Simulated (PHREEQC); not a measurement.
Part of a PHREEQC output (Pitzer model, pitzer.dat) (species under 1e-09 mol/kgw left out):

```
Initial solution 1.

-----------------------------Solution composition------------------------------

	Elements           Molality       Moles

	C(4)              1.351e-05   1.351e-05  Equilibrium with CO2(g)
	K                 1.480e-02   1.480e-02
	S(6)              1.100e-02   1.100e-02

----------------------------Description of solution----------------------------

                                       pH  =   2.377      Charge balance
                                       pe  =   4.000
    Specific Conductance (µS/cm,  25°C)  = 3790
                        Density (g/cm³)  =   0.99833
                               Volume (L)  =   1.00332
                        Activity of water  =   0.999
                 Ionic strength (mol/kgw)  =   2.870e-02
                       Mass of water (kg)  =   1.000e+00
                 Total alkalinity (eq/kg)  =  -7.200e-03
                       Total CO2 (mol/kg)  =   1.351e-05
                       Temperature (°C)  =  25.00
                  Electrical balance (eq)  =   2.708e-13
 Percent error, 100*(Cat-|An|)/(Cat+|An|)  =   0.00
                               Iterations  =  14
                         Gamma iterations  =   3
                      Osmotic coefficient  =   0.90263
                         Density of water  =   0.99704
                                  Total H  = 1.110196e+02
                                  Total O  = 5.555024e+01

----------------------------Distribution of species----------------------------

                                                    MacInnes  MacInnes
                                MacInnes       Log       Log       Log    mole V
   Species          Molality    Activity  Molality  Activity     Gamma  cm³/mol

   H+              5.049e-03   4.193e-03    -2.297    -2.377    -0.081      0.00
   H2O             5.551e+01   9.995e-01     1.744    -0.000     0.000     18.07
C(4)          1.351e-05
   CO2             1.351e-05   1.355e-05    -4.869    -4.868     0.001     34.43
   HCO3-           1.740e-09   1.471e-09    -8.759    -8.832    -0.073     24.92
K             1.480e-02
   K+              1.480e-02   1.239e-02    -1.830    -1.907    -0.077      9.13
S(6)          1.100e-02
   SO4-2           8.849e-03   4.569e-03    -2.053    -2.340    -0.287     15.08
   HSO4-           2.151e-03   1.825e-03    -2.667    -2.739    -0.071     40.40

------------------------------Saturation indices-------------------------------

  Phase               SI** log IAP   log K(298 K,   1 atm)

  Arcanite         -4.27     -6.15   -1.88  K2SO4
  CO2(g)           -3.40     -4.87   -1.47  CO2	 Pressure   0.0 atm, phi 1.000
  H2O(g)           -1.50     -0.00    1.50  H2O
  Kalicinite      -11.14    -21.08   -9.94  KHCO3
  Misenite        -35.09    -45.90  -10.81  K8H6(SO4)7

**For a gas, SI = log10(fugacity). Fugacity = pressure * phi / 1 atm.
  For ideal gases, phi = 1.
```

Task: What share of the S does its main species hold, and what mean charge does dissolved S carry?

Result: SO4-2 holds 80 % of the S; over all its species the charge per S is -1.80.

This is a speciation only: nothing precipitates in the calculation. Rows of some solids may be left out of the saturation table. The pe isn't typed and stays at its default of 4, so the indices of metals, sulfur and redox gases mean little.
